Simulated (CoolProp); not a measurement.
The fluid at 319.2 K and 3.57 MPa is throttled through a valve to 2.01 MPa with no heat exchange. The same conditions are run with several fluids, on thermodynamics alone (safety and materials aside).

The numbers come from the reference Helmholtz-energy equation of state of each fluid (R227EA: Lemmon 2016; R404A: Lemmon 2003; n-pentane: Thol 2019; R1234ze(Z): Akasaka 2019; CF3OCH3 (HFE-143m): Akasaka 2012) in CoolProp. Blends and air are pseudo-pure fits.

```tsv
fluid	temperature change (K)	final phase	final density (kg/m³)
R227EA	-0.1	liquid	[?]
R404A	[?]	[?]	[?]
n-pentane	[?]	liquid	[?]
R1234ze(Z)	[?]	liquid	[?]
CF3OCH3 (HFE-143m)	-0.2	liquid	1030
```

Question: Fill in the missing entries.

Answer: 
- R227EA, final density (kg/m³): 1310
- R404A, temperature change (K): -2.1
- R404A, final phase: two-phase, vapour fraction 0.013
- R404A, final density (kg/m³): 859
- n-pentane, temperature change (K): +0.5
- n-pentane, final density (kg/m³): 602
- R1234ze(Z), temperature change (K): +0.2
- R1234ze(Z), final density (kg/m³): 1170
